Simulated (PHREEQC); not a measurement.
PHREEQC input (ion-association model, wateq4f.dat):

```
SOLUTION 1
  temp 25
  units mol/kgw
  pH 7 charge
  C(4) 0.0011
  K 0.0022
  S(6) 0.084
  Cu(2) 0.084
END
```

Output (species under 1e-10 mol/kgw left out):

```
Initial solution 1.

-----------------------------Solution composition------------------------------

	Elements           Molality       Moles

	C(4)              1.100e-03   1.100e-03
	Cu(2)             8.400e-02   8.400e-02
	K                 2.200e-03   2.200e-03
	S(6)              8.400e-02   8.400e-02

----------------------------Description of solution----------------------------

                                       pH  =   5.224      Charge balance
                                       pe  =   4.000
                        Activity of water  =   0.998
                 Ionic strength (mol/kgw)  =   1.786e-01
                       Mass of water (kg)  =   1.000e+00
                 Total alkalinity (eq/kg)  =   2.200e-03
                       Total CO2 (mol/kg)  =   1.100e-03
                       Temperature (°C)  =  25.00
                  Electrical balance (eq)  =   6.042e-11
 Percent error, 100*(Cat-|An|)/(Cat+|An|)  =   0.00
                               Iterations  =  13
                                  Total H  = 1.110146e+02
                                  Total O  = 5.584661e+01

----------------------------Distribution of species----------------------------

                                               Log       Log       Log    mole V
   Species          Molality    Activity  Molality  Activity     Gamma  cm³/mol

   H+              7.444e-06   5.970e-06    -5.128    -5.224    -0.096      0.00
   OH-             2.337e-09   1.673e-09    -8.631    -8.776    -0.145     (0)
   H2O             5.551e+01   9.978e-01     1.744    -0.001     0.000     18.07
C(4)          1.100e-03
   CO2             5.791e-04   6.034e-04    -3.237    -3.219     0.018     (0)
   CuHCO3+         4.349e-04   3.268e-04    -3.362    -3.486    -0.124     (0)
   HCO3-           5.957e-05   4.485e-05    -4.225    -4.348    -0.123     (0)
   CuCO3           2.640e-05   2.751e-05    -4.578    -4.561     0.018     (0)
   CO3-2           1.096e-09   3.524e-10    -8.960    -9.453    -0.493     (0)
Cu(2)         8.400e-02
   Cu+2            4.293e-02   1.454e-02    -1.367    -1.838    -0.470     (0)
   CuSO4           3.894e-02   4.058e-02    -1.410    -1.392     0.018     (0)
   Cu2(OH)2+2      8.106e-04   2.583e-04    -3.091    -3.588    -0.497     (0)
   CuHCO3+         4.349e-04   3.268e-04    -3.362    -3.486    -0.124     (0)
   CuOH+           3.343e-05   2.429e-05    -4.476    -4.614    -0.139     (0)
   CuCO3           2.640e-05   2.751e-05    -4.578    -4.561     0.018     (0)
   Cu(OH)2         8.142e-06   8.484e-06    -5.089    -5.071     0.018     (0)
K             2.200e-03
   K+              2.015e-03   1.452e-03    -2.696    -2.838    -0.142     (0)
   KSO4-           1.852e-04   1.395e-04    -3.732    -3.856    -0.123     (0)
S(6)          8.400e-02
   SO4-2           4.486e-02   1.367e-02    -1.348    -1.864    -0.516     (0)
   CuSO4           3.894e-02   4.058e-02    -1.410    -1.392     0.018     (0)
   KSO4-           1.852e-04   1.395e-04    -3.732    -3.856    -0.123     (0)
   HSO4-           1.077e-05   7.935e-06    -4.968    -5.100    -0.133     (0)

------------------------------Saturation indices-------------------------------

  Phase               SI** log IAP   log K(298 K,   1 atm)

  Antlerite         5.23     13.52    8.29  Cu3(OH)4SO4
  Azurite           2.94      6.69    3.75  Cu3(OH)2(CO3)2
  Brochantite       6.78     22.12   15.34  Cu4(OH)6SO4
  Chalcanthite     -1.07     -3.71   -2.64  CuSO4:5H2O
  CO2(g)           -1.75     -3.22   -1.47  CO2
  Cu(OH)2          -0.03      8.61    8.64  Cu(OH)2
  CuCO3            -1.66    -11.29   -9.63  CuCO3
  CuOCuSO4         -6.62      4.91   11.53  CuO:CuSO4
  CuSO4            -6.71     -3.70    3.01  CuSO4
  H2(g)           -18.45    -21.60   -3.15  H2
  H2O(g)           -1.51     -0.00    1.51  H2O
  Langite           5.33     22.12   16.79  Cu4(OH)6SO4:H2O
  Malachite         2.50      7.65    5.15  Cu2(OH)2CO3
  O2(g)           -46.29    -49.19   -2.89  O2
  Tenorite          0.99      8.61    7.62  CuO

**For a gas, SI = log10(fugacity). Fugacity = pressure * phi / 1 atm.
  For ideal gases, phi = 1.
```

No solid was allowed to form. Saturation is exceeded, for instance for Antlerite, Brochantite; the values hold only as long as no solid forms. Rows of some solids may be left out of the saturation table. The pe isn't typed and stays at its default of 4, so the indices of metals, sulfur and redox gases mean little.
